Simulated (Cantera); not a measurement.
Input (Python, Cantera):

```python
import numpy as np
import cantera as ct

gas = ct.Solution("gri30.yaml")
gas.TP = 300, 35000
flame = ct.CounterflowDiffusionFlame(gas, width=0.02)
flame.fuel_inlet.X, flame.fuel_inlet.T = {'C2H4': 1}, 300
flame.oxidizer_inlet.X, flame.oxidizer_inlet.T = {'O2': 0.17, 'N2': 0.83}, 425
flame.set_refine_criteria(ratio=3, slope=0.12, curve=0.24, prune=0.03)
show = ['OH', 'H', 'NO', 'CO', 'C2H2']

rows = []
print(f"{'mdot':>8s}{'a_max':>10s}{'a_mean':>10s}{'Tmax/K':>9s}" + "".join(f"{s:>11s}" for s in show) + "   (peak mole fractions)")
for i, mdot in enumerate([0.087, 0.12, 0.18, 0.25, 0.35, 0.5, 0.71, 1, 1.4]):  # kg/m2/s on the oxidiser side
    flame.oxidizer_inlet.mdot, flame.fuel_inlet.mdot = mdot, 1 * mdot
    flame.solve(loglevel=0, auto=(i == 0))
    if flame.T.max() < max(300, 425) + 100:
        print(f"{mdot:8.3g}  no burning solution found from the previous one")
        break
    dT = np.abs(np.gradient(flame.T, flame.grid))
    rows.append([flame.strain_rate("max"), flame.strain_rate("mean"), flame.T.max(),
                 *(flame.X[gas.species_index(s)].max() for s in show), max(dT[0], dT[-1]) / dT.max()])
    print(f"{mdot:8.3g}{rows[-1][0]:10.1f}{rows[-1][1]:10.1f}{rows[-1][2]:9.1f}" + "".join(f"{x:11.3e}" for x in rows[-1][3:-1]))
```

It prints:

```
    mdot     a_max    a_mean   Tmax/K         OH          H         NO         CO       C2H2   (peak mole fractions)
   0.087     176.2      26.4   1885.8  4.996e-03  6.372e-03  1.745e-04  6.770e-02  6.776e-02
    0.12     231.2      36.4   1865.9  4.801e-03  6.555e-03  1.549e-04  6.759e-02  6.625e-02
    0.18     327.7      54.5   1843.3  4.575e-03  6.761e-03  1.305e-04  6.851e-02  6.418e-02
    0.25     434.3      75.7   1819.2  4.303e-03  6.822e-03  1.079e-04  6.997e-02  6.159e-02
    0.35     579.8     106.0   1790.5  3.970e-03  6.777e-03  8.362e-05  7.265e-02  5.807e-02
     0.5     785.3     151.5   1750.6  3.499e-03  6.509e-03  5.678e-05  7.728e-02  5.273e-02
    0.71    1053.3     215.1   1695.1  2.857e-03  5.846e-03  3.072e-05  8.431e-02  4.505e-02
       1    1381.0     303.0   1597.6  1.799e-03  4.165e-03  7.595e-06  9.545e-02  3.218e-02
     1.4  no burning solution found from the previous one
```

Detailed kinetics in Cantera: GRI-Mech 3.0 (53 species, 325 reactions). GRI-Mech 3.0 was tuned for natural gas; its chemistry of ethylene as a main component is partial and can be far from experiment. GRI-Mech 3.0 has no aromatics or soot, which form on the fuel side of real flames. The maximum strain rate includes the flame's own expansion and is several times the mean. A flux with no burning solution from the previous one only brackets extinction.
